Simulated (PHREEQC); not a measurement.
A made-up water analysis in mg/kgw, 52 °C, pH 2.1, pe 11.5:

```tsv
constituent	mg/kgw
Na	61.4
K	0.024
Ca	62
Mg	21.5
Cl	12.8
S(6) as SO4	1110
Ba	0.28
```

Valence states are taken as typed.

The numbers come from PHREEQC with the ion-association model, wateq4f.dat.

Precipitation was switched off in this run.

**Question.** Predict the ionic strength.

**Answer.** ionic strength 0.0227 mol/kgw.

**Question.** In which forms is Ba present?

**Answer.** Ba+2 55 %, BaSO4 45 % of the Ba.

Saturation is exceeded, for instance for Barite; the values hold only as long as no solid forms. At this temperature some constants are extrapolated from 25 °C, and those without enthalpy data are left unchanged.
